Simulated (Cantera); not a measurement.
A freely propagating, adiabatic, planar premixed flame of C₂H₆ : O₂ : N₂ = 1 : 3.76 : 14.2 (molar parts), unburnt at 350 K and 10.0 bar; mixture-averaged transport, grid criteria slope 0.08 and curve 0.16, no radiation.

Cantera simulation using GRI-Mech 3.0 (53 species, 325 reactions); the numbers are that mechanism's predictions, not measurements. Burning velocities carry a grid error of a few per cent, more on coarse grids.

What does this change do: O2 3.76 to 2.9 parts?


```json
[
 {"quantity": "laminar burning velocity", "before": "26.0 cm/s", "after": "11.8 cm/s"},
 {"quantity": "thermal thickness", "before": "0.0651 mm", "after": "0.122 mm"},
 {"quantity": "peak x(CH₃)", "before": "0.000823", "after": "0.000508"},
 {"quantity": "peak x(C₂H₂)", "before": "0.000712", "after": "0.00165"},
 {"quantity": "peak x(H₂)", "before": "0.00904", "after": "0.0220"}
]
```
